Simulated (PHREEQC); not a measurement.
Part of a PHREEQC output (ion-association model, phreeqc.dat) (species under 1e-09 mol/kgw left out):

```
Initial solution 1.

-----------------------------Solution composition------------------------------

	Elements           Molality       Moles

	C(4)              7.100e-03   7.100e-03
	Cl                6.300e-02   6.300e-02
	K                 7.100e-03   7.100e-03
	Li                6.300e-02   6.300e-02

----------------------------Description of solution----------------------------

                                       pH  =   8.007      Charge balance
                                       pe  =   4.000
    Specific Conductance (µS/cm,  54°C)  = 11894
                        Density (g/cm³)  =   0.98823
                               Volume (L)  =   1.01533
                        Activity of water  =   0.998
                 Ionic strength (mol/kgw)  =   7.019e-02
                       Mass of water (kg)  =   1.000e+00
                 Total alkalinity (eq/kg)  =   7.100e-03
                       Total CO2 (mol/kg)  =   7.100e-03
                       Temperature (°C)  =  54.00
                  Electrical balance (eq)  =  -1.811e-13
 Percent error, 100*(Cat-|An|)/(Cat+|An|)  =  -0.00
                               Iterations  =   5
                                  Total H  = 1.110193e+02
                                  Total O  = 5.552742e+01

----------------------------Distribution of species----------------------------

                                               Log       Log       Log    mole V
   Species          Molality    Activity  Molality  Activity     Gamma  cm³/mol

   OH-             9.010e-06   7.009e-06    -5.045    -5.154    -0.109     -3.48
   H+              1.182e-08   9.841e-09    -7.927    -8.007    -0.080      0.00
   H2O             5.551e+01   9.976e-01     1.744    -0.001     0.000     18.27
C(4)          7.100e-03
   HCO3-           6.902e-03   5.524e-03    -2.161    -2.258    -0.097     26.16
   CO2             1.036e-04   1.052e-04    -3.985    -3.978     0.007     35.87
   CO3-2           9.456e-05   3.881e-05    -4.024    -4.411    -0.387     -4.50
Cl            6.300e-02
   Cl-             6.300e-02   4.925e-02    -1.201    -1.308    -0.107     18.46
K             7.100e-03
   K+              7.100e-03   5.536e-03    -2.149    -2.257    -0.108      9.88
Li            6.300e-02
   Li+             6.300e-02   5.082e-02    -1.201    -1.294    -0.093     -1.80

------------------------------Saturation indices-------------------------------

  Phase               SI** log IAP   log K(327 K,   1 atm)

  CO2(g)           -2.24     -3.98   -1.74  CO2
  H2(g)           -24.14    -27.28   -3.14  H2
  H2O(g)           -0.83     -0.00    0.83  H2O
  O2(g)           -26.25    -29.30   -3.05  O2
  Sylvite          -4.60     -3.56    1.03  KCl

**For a gas, SI = log10(fugacity). Fugacity = pressure * phi / 1 atm.
  For ideal gases, phi = 1.
```

### Question
What share of the C does its main species hold, and what mean charge does dissolved C carry?

### Answer
HCO3- holds 97 % of the C; over all its species the charge per C is -1.00.

No solid was allowed to form. Away from 25 °C the constants follow the database's enthalpies or fits; those with neither stay at their 25 °C values. Rows of some solids may be left out of the saturation table. The pe isn't typed and stays at its default of 4, so the indices of metals, sulfur and redox gases mean little. Solids whose constants lack an enthalpy keep their 25 °C log K in the table.
